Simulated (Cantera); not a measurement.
Input: 1 mol CF4, 0.61 mol HCl, 0.21 mol H2, held at 3023 K and 14.0 mbar.

Equilibrium computed with Cantera from the NASA thermochemical tables; the gas is ideal and each condensed phase is pure. Candidate condensed phases: C, C6H6, C7H8, C8H18; 118 gas species. The tables' values for CCl are old estimates; treat these amounts as uncertain. Rates play no part.

Base state: F 0.530, HF 0.213, Cl 0.129, CF 0.0643, C3 0.0284, CF2 0.0213, H 0.00531, C 0.00450 (mole fractions); condensed: C(graphite).

### Question
What changes in the equilibrium state with this change: pressure from 14.0 mbar to 2.30 Pa?

### Answer
```tsv
species	before	after
F	0.530	0.602
H	0.00531	0.148
C	0.00450	0.136
HF	0.213	0.0110
CF2	0.0213	2.23e-6
CF	0.0643	0.00361
C3	0.0284	0.00210
Cl	0.129	0.0940
CF3	2.11e-5	<1e-9
C2F2	1.27e-5	<1e-9
C2HF	1.01e-5	1.29e-9
C(graphite), mol	0.132	0
```
